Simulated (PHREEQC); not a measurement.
PHREEQC input (ion-association model, phreeqc.dat):

```
SOLUTION 1
  temp 25
  units mol/kgw
  pH 7 charge
  S(6) 0.1514
  Na 0.36
END
```

Output (species under 1e-12 mol/kgw left out):

```
Initial solution 1.

-----------------------------Solution composition------------------------------

	Elements           Molality       Moles

	Na                3.600e-01   3.600e-01
	S(6)              1.514e-01   1.514e-01

----------------------------Description of solution----------------------------

                                       pH  =  12.565      Charge balance
                                       pe  =   4.000
    Specific Conductance (µS/cm,  25°C)  = 29877
                        Density (g/cm³)  =   1.01846
                               Volume (L)  =   1.00523
                        Activity of water  =   0.991
                 Ionic strength (mol/kgw)  =   4.314e-01
                       Mass of water (kg)  =   1.000e+00
                 Total alkalinity (eq/kg)  =   5.720e-02
                       Temperature (°C)  =  25.00
                  Electrical balance (eq)  =  -2.840e-11
 Percent error, 100*(Cat-|An|)/(Cat+|An|)  =  -0.00
                               Iterations  =   7
                                  Total H  = 1.110696e+02
                                  Total O  = 5.616902e+01

----------------------------Distribution of species----------------------------

                                               Log       Log       Log    mole V
   Species          Molality    Activity  Molality  Activity     Gamma  cm³/mol

   OH-             5.720e-02   3.686e-02    -1.243    -1.433    -0.191     -3.05
   H2O             5.551e+01   9.910e-01     1.744    -0.004     0.000     18.07
Na            3.600e-01
   Na+             3.200e-01   2.303e-01    -0.495    -0.638    -0.143     -0.69
   NaSO4-          4.000e-02   2.801e-02    -1.398    -1.553    -0.155     19.59
S(6)          1.514e-01
   SO4-2           1.114e-01   2.427e-02    -0.953    -1.615    -0.662     16.87
   NaSO4-          4.000e-02   2.801e-02    -1.398    -1.553    -0.155     19.59

------------------------------Saturation indices-------------------------------

  Phase               SI** log IAP   log K(298 K,   1 atm)

  H2(g)           -33.18    -36.28   -3.10  H2
  H2O(g)           -1.51     -0.00    1.50  H2O
  O2(g)           -16.93    -19.83   -2.89  O2

**For a gas, SI = log10(fugacity). Fugacity = pressure * phi / 1 atm.
  For ideal gases, phi = 1.
```

Precipitation was switched off in this run. Complexes and solids missing from the database can't appear. Rows of some solids may be left out of the saturation table. The pe isn't typed and stays at its default of 4, so the indices of metals, sulfur and redox gases mean little.
